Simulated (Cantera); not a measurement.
## Thermodynamics of silicon oxide and oxynitride deposition, feed Si2H6 + N2O + N2

A closed system holds: 1 mol Si2H6, 3 mol N2O, 150 mol N2.

These are equilibrium values from Cantera (NASA tables, ideal gas, pure condensed phases), not measurements of a reactor. Candidate condensed phases: H2O, Si, SiO2, Si2N2O, Si3N4; 35 gas species. The feed counts by its element totals alone. Mutual solubility and eutectic melting of coexisting phases are not modelled. The tables hold silica as quartz up to 1696 K and as liquid above; real silica turns to tridymite and cristobalite and melts near 1996 K. The numbers say what is thermodynamically allowed, not how fast it happens.

Problem. Map the stable condensed phases over T = 1125, 1175, 1225, 1275, 1325, 1375, 1425, 1475, 1525, 1575, 1625, 1675, 1725 °C and P in Pa = 5, 17, 59, 210, 710, 2400, 8400, 29000, 100000.

Solution. 
```
T in °C \ P in Pa
              5     17     59    210    710   2400   8400  29000 100000
   1725       A      A      A      A      A      B      B      B      B
   1675       A      A      A      A      B      B      B      B      B
   1625       A      A      A      B      B      B      B      B      B
   1575       A      A      A      B      B      B      B      B      C
   1525       A      A      B      B      B      B      B      B      C
   1475       A      B      B      B      B      B      B      C      C
   1425       B      B      B      B      B      B      B      C      C
   1375       B      B      B      B      B      B      C      C      C
   1325       B      B      B      B      B      C      C      C      C
   1275       B      B      B      B      C      C      C      C      C
   1225       B      B      B      B      C      C      C      C      C
   1175       B      B      B      C      C      C      C      C      C
   1125       B      B      C      C      C      C      C      C      C
```
A: gas only; B: SiO2; C: SiO2 + Si2N2O.
